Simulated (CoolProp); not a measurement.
A single-stage vapour-compression cycle with the fluid: evaporating at 319.15 K (dew point), condensing at 363.15 K (bubble point), superheat 10 K, subcooling 5 K, compressor efficiency 0.7, no pressure losses. The same conditions are run with several fluids, on thermodynamics alone (safety and materials aside).

The numbers come from the reference Helmholtz-energy equation of state of each fluid (R1224YDZ: Akasaka 2023; R113: Marx 1992; 1,2-dichloroethane: Thol 2015; CF3OCH3 (HFE-143m): Akasaka 2012; R134a: Tillner-Roth 1994; R124: de Vries 1995) in CoolProp.

```
fluid               cooling COP  pressure ratio  discharge temperature (K)  refrigerating effect (kJ/kg)  volumetric capacity (kJ/m³)
------------------  -----------  --------------  -------------------------  ----------------------------  ---------------------------
R1224YDZ             (withheld)            3.16                      371.5                           114                         1980
R113                 (withheld)            3.57                 (withheld)                           114                          779
1,2-dichloroethane         4.66            4.66                      403.5                           300                          291
CF3OCH3 (HFE-143m)         3.51            2.68                 (withheld)                           103                         4780
R134a                      3.44            2.73                 (withheld)                           103                         5660
R124                       3.82            2.79                 (withheld)                    (withheld)                         3770
```

Q: Some entries are withheld; supply them.

A: 
- R1224YDZ, cooling COP: 4.14
- R113, cooling COP: 4.39
- R113, discharge temperature (K): 370.9
- CF3OCH3 (HFE-143m), discharge temperature (K): 379.4
- R134a, discharge temperature (K): 383.1
- R124, discharge temperature (K): 375.9
- R124, refrigerating effect (kJ/kg): 92.9
